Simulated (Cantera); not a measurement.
Feed: 1 mol Ti(NMe₂)₄, 0.12 mol CH₄, at 1473.15 K and 1.50 mbar.

Equilibrium computed with Cantera from the NASA thermochemical tables; the gas is ideal and each condensed phase is pure. Candidate condensed phases: C, C₆H₆, C₇H₈, C₈H₁₈, Ti, TiC, TiN; 93 gas species. The feed counts by its element totals alone. TiC: taken at fixed stoichiometry. Equilibrium is a limit: real reactors are often held back by kinetics, nucleation or transport.

Base state: H₂ 0.859, N₂ 0.140, H 0.000303, HCN 0.000303 (mole fractions); condensed: C(graphite) + TiC(s).

Q: What changes in the equilibrium state with this change: Ti(NMe₂)₄ replaced by Ti?

A: 
```json
[
 {"species": "H₂", "before": "0.859", "after": "1.000"},
 {"species": "H", "before": "0.000303", "after": "0.000327"},
 {"species": "N₂", "before": "0.140", "after": "0"},
 {"species": "HCN", "before": "0.000303", "after": "0"},
 {"species": "C(graphite), mol", "before": "7.12", "after": "0"},
 {"species": "TiC(s), mol", "before": "1.00", "after": "0.120"},
 {"species": "Ti(β), mol", "before": "0", "after": "0.880"}
]
```
Mutual solubility and eutectic melting of coexisting phases are not modelled. Condensed phases not in the tables: N, O or C dissolved in the metal.
